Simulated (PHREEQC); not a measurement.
Make-up at 20 °C: 2.3 mmol/kgw NaH2PO4, 11 mmol/kgw HF and 1.2 mmol/kgw H4SiO4. Closed to the air; pH follows from the charge balance.

Model: ion-association model, phreeqc.dat, run in PHREEQC.

### Question
Give the saturation index SI = log(IAP/K) of SiO2(a) (SiO2), Quartz (SiO2), Chalcedony (SiO2), before anything precipitates. Which could form?

### Answer
SiO2(a) -1.91; Quartz -0.61; Chalcedony -1.06. All of them are undersaturated. (pH 2.60.)

SiF6-2 is the database's only silicon fluoride.
